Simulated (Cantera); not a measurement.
Input: 1 mol Si, 0.77 mol O2, a varied amount of N2, 0.37 mol H2O, held at 2.30 bar.

These are equilibrium values from Cantera (NASA tables, ideal gas, pure condensed phases), not measurements of a reactor. Candidate condensed phases: H2O, Si, SiO2, Si2N2O, Si3N4; 35 gas species. N2 is the only nitrogen source here; it is nearly inert below about 1500 K, so the nitride shown seldom forms there in practice. Mutual solubility and eutectic melting of coexisting phases are not modelled. The tables hold silica as quartz up to 1696 K and as liquid above; real silica turns to tridymite and cristobalite and melts near 1996 K. Gases not in the tables: Si(OH)4. The numbers say what is thermodynamically allowed, not how fast it happens.

**Question.** What condenses at these points (T in °C, n(N2) in mol): (1002, 5.2); (1102, 180); (1502, 50); (1402, 7.1); (1802, 19)?

**Answer.** 
| T (°C) | n(N2) in mol | condensed phases | Si condensed (%) |
|---|---|---|---|
| 1002 | 5.2 | SiO2 + Si2N2O | 100.0 |
| 1102 | 180 | SiO2 + Si2N2O | 100.0 |
| 1502 | 50 | SiO2 + Si2N2O | 98.2 |
| 1402 | 7.1 | SiO2 + Si2N2O | 100.0 |
| 1802 | 19 | SiO2 | 90.3 |
